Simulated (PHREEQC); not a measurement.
Part of a PHREEQC output (ion-association model, wateq4f.dat) (species under 1e-09 mol/kgw left out):

```
Initial solution 1.

-----------------------------Solution composition------------------------------

	Elements           Molality       Moles

	Ca                1.535e-03   1.535e-03
	Cl                1.097e-02   1.097e-02
	Cu(2)             3.044e-05   3.044e-05
	Fe(3)             5.169e-04   5.169e-04
	K                 3.178e-03   3.178e-03
	Mg                3.195e-03   3.195e-03
	Na                1.604e-02   1.604e-02
	S(6)              1.189e-02   1.189e-02
	Zn                7.513e-04   7.513e-04

----------------------------Description of solution----------------------------

                                       pH  =   2.640
                                       pe  =   9.400
                        Activity of water  =   0.999
                 Ionic strength (mol/kgw)  =   3.712e-02
                       Mass of water (kg)  =   1.000e+00
                 Total alkalinity (eq/kg)  =  -6.183e-03
                       Temperature (°C)  =  75.00
                  Electrical balance (eq)  =   2.189e-03
 Percent error, 100*(Cat-|An|)/(Cat+|An|)  =   3.97
                               Iterations  =  10
                                  Total H  = 1.110182e+02
                                  Total O  = 5.555411e+01

----------------------------Distribution of species----------------------------

                                               Log       Log       Log    mole V
   Species          Molality    Activity  Molality  Activity     Gamma  cm³/mol

   H+              2.683e-03   2.291e-03    -2.571    -2.640    -0.069      0.00
   H2O             5.551e+01   9.992e-01     1.744    -0.000     0.000     18.48
Ca            1.535e-03
   Ca+2            1.081e-03   5.147e-04    -2.966    -3.288    -0.322     (0)
   CaSO4           4.374e-04   4.411e-04    -3.359    -3.355     0.004     (0)
   CaHSO4+         1.716e-05   1.411e-05    -4.766    -4.850    -0.085     (0)
Cl            1.097e-02
   Cl-             1.091e-02   8.912e-03    -1.962    -2.050    -0.088     (0)
   ZnCl+           4.516e-05   3.702e-05    -4.345    -4.432    -0.086     (0)
   FeCl+2          5.238e-06   2.459e-06    -5.281    -5.609    -0.328     (0)
   CuCl+           2.354e-06   1.930e-06    -5.628    -5.714    -0.086     (0)
   ZnCl2           4.069e-07   4.104e-07    -6.391    -6.387     0.004     (0)
   FeCl2+          3.063e-08   2.519e-08    -7.514    -7.599    -0.085     (0)
   CuCl2           1.455e-08   1.468e-08    -7.837    -7.833     0.004     (0)
   ZnCl3-          6.472e-09   5.305e-09    -8.189    -8.275    -0.086     (0)
Cu(2)         3.044e-05
   Cu+2            2.033e-05   9.886e-06    -4.692    -5.005    -0.313     (0)
   CuSO4           7.746e-06   7.812e-06    -5.111    -5.107     0.004     (0)
   CuCl+           2.354e-06   1.930e-06    -5.628    -5.714    -0.086     (0)
   CuCl2           1.455e-08   1.468e-08    -7.837    -7.833     0.004     (0)
Fe(3)         5.169e-04
   FeSO4+          2.314e-04   1.915e-04    -3.636    -3.718    -0.082     (0)
   FeOH+2          1.754e-04   8.237e-05    -3.756    -4.084    -0.328     (0)
   Fe(OH)2+        7.265e-05   6.036e-05    -4.139    -4.219    -0.081     (0)
   Fe(SO4)2-       1.734e-05   1.426e-05    -4.761    -4.846    -0.085     (0)
   Fe+3            9.750e-06   2.352e-06    -5.011    -5.629    -0.618     (0)
   FeCl+2          5.238e-06   2.459e-06    -5.281    -5.609    -0.328     (0)
   FeHSO4+2        3.540e-06   1.619e-06    -5.451    -5.791    -0.340     (0)
   Fe2(OH)2+4      7.106e-07   3.112e-08    -6.148    -7.507    -1.358     (0)
   FeCl2+          3.063e-08   2.519e-08    -7.514    -7.599    -0.085     (0)
   Fe(OH)3         2.174e-08   2.193e-08    -7.663    -7.659     0.004     (0)
   Fe3(OH)4+5      1.001e-09   7.550e-12    -8.999   -11.122    -2.123     (0)
K             3.178e-03
   K+              3.050e-03   2.490e-03    -2.516    -2.604    -0.088     (0)
   KSO4-           1.280e-04   1.064e-04    -3.893    -3.973    -0.081     (0)
Mg            3.195e-03
   Mg+2            1.613e-03   7.845e-04    -2.792    -3.105    -0.313     (0)
   MgSO4           1.582e-03   1.595e-03    -2.801    -2.797     0.004     (0)
Na            1.604e-02
   Na+             1.575e-02   1.299e-02    -1.803    -1.886    -0.084     (0)
   NaSO4-          2.961e-04   2.460e-04    -3.529    -3.609    -0.081     (0)
S(6)          1.189e-02
   SO4-2           6.154e-03   2.880e-03    -2.211    -2.541    -0.330     (0)
   HSO4-           2.768e-03   2.280e-03    -2.558    -2.642    -0.084     (0)
   MgSO4           1.582e-03   1.595e-03    -2.801    -2.797     0.004     (0)
   CaSO4           4.374e-04   4.411e-04    -3.359    -3.355     0.004     (0)
   NaSO4-          2.961e-04   2.460e-04    -3.529    -3.609    -0.081     (0)
   FeSO4+          2.314e-04   1.915e-04    -3.636    -3.718    -0.082     (0)
   ZnSO4           2.174e-04   2.192e-04    -3.663    -3.659     0.004     (0)
   KSO4-           1.280e-04   1.064e-04    -3.893    -3.973    -0.081     (0)
   Fe(SO4)2-       1.734e-05   1.426e-05    -4.761    -4.846    -0.085     (0)
   CaHSO4+         1.716e-05   1.411e-05    -4.766    -4.850    -0.085     (0)
   Zn(SO4)2-2      8.067e-06   3.691e-06    -5.093    -5.433    -0.340     (0)
   CuSO4           7.746e-06   7.812e-06    -5.111    -5.107     0.004     (0)
   FeHSO4+2        3.540e-06   1.619e-06    -5.451    -5.791    -0.340     (0)
Zn            7.513e-04
   Zn+2            4.802e-04   2.336e-04    -3.319    -3.632    -0.313     (0)
   ZnSO4           2.174e-04   2.192e-04    -3.663    -3.659     0.004     (0)
   ZnCl+           4.516e-05   3.702e-05    -4.345    -4.432    -0.086     (0)
   Zn(SO4)2-2      8.067e-06   3.691e-06    -5.093    -5.433    -0.340     (0)
   ZnCl2           4.069e-07   4.104e-07    -6.391    -6.387     0.004     (0)
   ZnCl3-          6.472e-09   5.305e-09    -8.189    -8.275    -0.086     (0)
   ZnOH+           3.496e-09   2.875e-09    -8.456    -8.541    -0.085     (0)

------------------------------Saturation indices-------------------------------

  Phase               SI** log IAP   log K(348 K,   1 atm)

  Antlerite       -15.29     -7.00    8.29  Cu3(OH)4SO4
  Atacamite        -9.51     -4.14    5.37  Cu2(OH)3Cl
  Bianchite        -4.39     -6.17   -1.78  ZnSO4:6H2O
  Brochantite     -22.06     -6.72   15.34  Cu4(OH)6SO4
  Brucite         -11.81      2.17   13.99  Mg(OH)2
  Chalcanthite     -5.06     -7.55   -2.49  CuSO4:5H2O
  Cu(OH)2          -6.76      0.27    7.03  Cu(OH)2
  CuOCuSO4        -15.06     -7.27    7.79  CuO:CuSO4
  CuSO4            -8.65     -7.55    1.10  CuSO4
  Epsomite         -3.81     -5.65   -1.84  MgSO4:7H2O
  Fe(OH)2.7Cl.3     3.92      0.88   -3.04  Fe(OH)2.7Cl0.3
  Fe(OH)3(a)       -2.60      2.29    4.89  Fe(OH)3
  Goethite          4.81      2.29   -2.52  FeOOH
  Goslarite        -4.56     -6.17   -1.61  ZnSO4:7H2O
  Gypsum           -1.11     -5.83   -4.72  CaSO4:2H2O
  H2(g)           -24.08    -27.42   -3.34  H2
  H2O(g)           -0.40     -0.00    0.40  H2O
  Halite           -5.62     -3.94    1.68  NaCl
  Hematite         11.84      4.58   -7.26  Fe2O3
  Jarosite(ss)      1.11     -8.72   -9.83  (K0.77Na0.03H0.2)Fe3(SO4)2(OH)6
  Jarosite-K        3.77     -8.73  -12.50  KFe3(SO4)2(OH)6
  Jarosite-Na       1.07     -8.02   -9.09  NaFe3(SO4)2(OH)6
  JarositeH         2.43     -8.77  -11.20  (H3O)Fe3(SO4)2(OH)6
  Langite         -19.34     -6.72   12.62  Cu4(OH)6SO4:H2O
  Maghemite        -1.80      4.58    6.39  Fe2O3
  Melanothallite  -11.54     -9.11    2.43  CuCl2
  Mirabilite       -7.20     -6.32    0.88  Na2SO4:10H2O
  O2(g)           -20.63    -23.73   -3.10  O2
  Portlandite     -17.55      1.99   19.54  Ca(OH)2
  Tenorite         -5.74      0.27    6.02  CuO
  Thenardite       -6.07     -6.31   -0.24  Na2SO4
  Zincite(c)       -7.19      1.65    8.84  ZnO
  Zincosite        -7.16     -6.17    0.99  ZnSO4
  Zn(OH)2-a       -10.80      1.65   12.45  Zn(OH)2
  Zn(OH)2-b       -10.10      1.65   11.75  Zn(OH)2
  Zn(OH)2-c       -10.55      1.65   12.20  Zn(OH)2
  Zn(OH)2-e        -9.85      1.65   11.50  Zn(OH)2
  Zn(OH)2-g       -10.06      1.65   11.71  Zn(OH)2
  Zn2(OH)2SO4     -12.02     -4.52    7.50  Zn2(OH)2SO4
  Zn2(OH)3Cl      -16.59     -1.39   15.20  Zn2(OH)3Cl
  Zn3O(SO4)2      -23.19    -10.70   12.49  ZnO:2ZnSO4
  Zn4(OH)6SO4     -29.63     -1.23   28.40  Zn4(OH)6SO4
  Zn5(OH)8Cl2     -39.64     -1.14   38.50  Zn5(OH)8Cl2
  ZnCl2           -12.92     -7.73    5.19  ZnCl2
  ZnMetal         -44.32    -22.43   21.89  Zn
  ZnO(a)           -9.66      1.65   11.31  ZnO
  ZnSO4:H2O        -4.48     -6.17   -1.69  ZnSO4:H2O

**For a gas, SI = log10(fugacity). Fugacity = pressure * phi / 1 atm.
  For ideal gases, phi = 1.
```

What share of the Mg does its main species hold, and what mean charge does dissolved Mg carry?

Mg+2 holds 50 % of the Mg; over all its species the charge per Mg is 1.01.

This is a speciation only: nothing precipitates in the calculation. Examples of supersaturated solids here: Jarosite-K, Jarosite-Na. Others may be too. At this temperature some constants are extrapolated from 25 °C, and those without enthalpy data are left unchanged. Rows of some solids may be left out of the saturation table. Solids whose constants lack an enthalpy keep their 25 °C log K in the table.
